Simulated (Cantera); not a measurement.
A perfectly stirred reactor is fed with CH3OH : O2 : N2 = 0.028 : 0.021 : 1 (molar parts), equivalence ratio 2.0, at 3150 Torr; it is held at 1523 K, and followed from long to short residence time.

Cantera simulation using GRI-Mech 3.0 (53 species, 325 reactions); the numbers are that mechanism's predictions, not measurements. GRI-Mech 3.0 was tuned for natural gas; its chemistry of methanol as a main component is partial and can be far from experiment. The temperature is held fixed by assumption; the heat of reaction is taken as removed at once.

Q: Predict: x(CH3OH) at τ = 9.60 s; x(O2) at τ = 9.60 s; x(NO) at τ = 9.60 s; x(CH2CO) at τ = 9.60 s; x(CH3OH) at τ = 36.0 ms; x(O2) at τ = 36.0 ms; x(H2O2) at τ = 36.0 ms; x(NO) at τ = 36.0 ms; x(CH2CO) at τ = 36.0 ms.

A: 
```json
{
 "x(CH3OH) at τ = 9.60 s": "6.59e-7",
 "x(O2) at τ = 9.60 s": "1.30e-5",
 "x(NO) at τ = 9.60 s": "7.51e-9",
 "x(CH2CO) at τ = 9.60 s": "2.38e-8",
 "x(CH3OH) at τ = 36.0 ms": "7.58e-6",
 "x(O2) at τ = 36.0 ms": "0.000144",
 "x(H2O2) at τ = 36.0 ms": "2.48e-9",
 "x(NO) at τ = 36.0 ms": "1.12e-6",
 "x(CH2CO) at τ = 36.0 ms": "9.79e-8"
}
```
